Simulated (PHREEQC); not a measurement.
Part of a PHREEQC output (ion-association model, phreeqc.dat) (species under 1e-09 mol/kgw left out):

```
Initial solution 1.

-----------------------------Solution composition------------------------------

	Elements           Molality       Moles

	C(4)              3.500e-02   3.500e-02
	K                 8.900e-05   8.900e-05
	Na                3.500e-02   3.500e-02
	P                 8.900e-05   8.900e-05

----------------------------Description of solution----------------------------

                                       pH  =   7.930      Charge balance
                                       pe  =   4.000
    Specific Conductance (µS/cm,  45°C)  = 4293
                        Density (g/cm³)  =   0.99226
                               Volume (L)  =   1.01076
                        Activity of water  =   0.999
                 Ionic strength (mol/kgw)  =   3.481e-02
                       Mass of water (kg)  =   1.000e+00
                 Total alkalinity (eq/kg)  =   3.500e-02
                       Total CO2 (mol/kg)  =   3.500e-02
                       Temperature (°C)  =  45.00
                  Electrical balance (eq)  =  -5.380e-17
 Percent error, 100*(Cat-|An|)/(Cat+|An|)  =  -0.00
                               Iterations  =   7
                                  Total H  = 1.110463e+02
                                  Total O  = 5.561094e+01

----------------------------Distribution of species----------------------------

                                               Log       Log       Log    mole V
   Species          Molality    Activity  Molality  Activity     Gamma  cm³/mol

   OH-             4.136e-06   3.431e-06    -5.383    -5.465    -0.081     -3.56
   H+              1.359e-08   1.174e-08    -7.867    -7.930    -0.063      0.00
   H2O             5.551e+01   9.988e-01     1.744    -0.001     0.000     18.19
C(4)          3.500e-02
   HCO3-           3.340e-02   2.817e-02    -1.476    -1.550    -0.074     25.84
   CO2             6.397e-04   6.448e-04    -3.194    -3.191     0.003     35.41
   NaHCO3          4.073e-04   4.106e-04    -3.390    -3.387     0.003      1.80
   CO3-2           3.021e-04   1.528e-04    -3.520    -3.816    -0.296     -4.34
   NaCO3-          2.524e-04   2.111e-04    -3.598    -3.676    -0.078      0.31
   (CO2)2          1.364e-08   1.375e-08    -7.865    -7.862     0.003     70.81
K             8.900e-05
   K+              8.899e-05   7.391e-05    -4.051    -4.131    -0.081      9.65
   KHPO4-          6.695e-09   5.646e-09    -8.174    -8.248    -0.074     37.13
Na            3.500e-02
   Na+             3.434e-02   2.883e-02    -1.464    -1.540    -0.076     -0.46
   NaHCO3          4.073e-04   4.106e-04    -3.390    -3.387     0.003      1.80
   NaCO3-          2.524e-04   2.111e-04    -3.598    -3.676    -0.078      0.31
   NaHPO4-         2.611e-06   2.202e-06    -5.583    -5.657    -0.074     36.19
P             8.900e-05
   HPO4-2          7.846e-05   3.918e-05    -4.105    -4.407    -0.302      6.46
   H2PO4-          7.911e-06   6.672e-06    -5.102    -5.176    -0.074     32.90
   NaHPO4-         2.611e-06   2.202e-06    -5.583    -5.657    -0.074     36.19
   PO4-3           1.128e-08   2.187e-09    -7.948    -8.660    -0.712    -23.84
   KHPO4-          6.695e-09   5.646e-09    -8.174    -8.248    -0.074     37.13

------------------------------Saturation indices-------------------------------

  Phase               SI** log IAP   log K(318 K,   1 atm)

  CO2(g)           -1.52     -3.19   -1.67  CO2
  H2(g)           -23.96    -27.09   -3.13  H2
  H2O(g)           -1.03     -0.00    1.03  H2O
  O2(g)           -29.14    -32.15   -3.01  O2

**For a gas, SI = log10(fugacity). Fugacity = pressure * phi / 1 atm.
  For ideal gases, phi = 1.
```

Problem. What share of the P does its main species hold, and what mean charge does dissolved P carry?

Solution. HPO4-2 holds 88 % of the P; over all its species the charge per P is -1.88.

No solid was allowed to form. Species that the database lacks are ignored. Constants without temperature data keep their 25 °C values here. Rows of some solids may be left out of the saturation table. The pe isn't typed and stays at its default of 4, so the indices of metals, sulfur and redox gases mean little. Solids whose constants lack an enthalpy keep their 25 °C log K in the table.
